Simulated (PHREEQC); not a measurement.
# Acid mine or pickling water: an equilibrium model

Synthetic water in mg/L, 20 °C, pH 2.82, pe 9.9:

```json
[
 {"constituent": "Na", "mg/L": "27.4"},
 {"constituent": "K", "mg/L": "2.51"},
 {"constituent": "Ca", "mg/L": "156"},
 {"constituent": "Mg", "mg/L": "3.85"},
 {"constituent": "Cl", "mg/L": "23.7"},
 {"constituent": "S(6) as SO4", "mg/L": "671"},
 {"constituent": "Pb", "mg/L": "0.205"},
 {"constituent": "Al", "mg/L": "32.2"},
 {"constituent": "O(0) (dissolved oxygen)", "mg/L": "7.48"},
 {"constituent": "Zn", "mg/L": "5.33"},
 {"constituent": "Sr", "mg/L": "11.5"},
 {"constituent": "Mn(2)", "mg/L": "1.54"}
]
```

Valence states are taken as typed.

All values are PHREEQC results (ion-association model, phreeqc.dat), not measurements.

Each row changes one thing in this solution. This is a speciation only: nothing precipitates in the calculation.

| case | ionic strength (mol/kgw) | SO4-2 (mol/kgw) | Ca+2 (mol/kgw) | CaSO4 (mol/kgw) | HSO4- (mol/kgw) | Al+3 (mol/kgw) | SI of Celestite (SrSO4) | SI of Gypsum (CaSO4:2H2O) |
|---|---|---|---|---|---|---|---|---|
| as made | 0.0196 | 0.00462 | 0.00305 | 0.000836 | 0.000411 | 0.000264 | -0.16 | -0.73 |
| Ca from 156 to 312 mg/L | 0.0256 | 0.00419 | 0.00637 | 0.00140 | 0.000356 | 0.000320 | -0.23 | -0.50 |
| temperature from 20 to 75 °C at the same typed pH | 0.0177 | 0.00364 | 0.00300 | 0.000867 | 0.00125 | 0.000207 | +0.02 | -0.73 |

Complexes and solids missing from the database can't appear. At this temperature some constants are extrapolated from 25 °C, and those without enthalpy data are left unchanged.
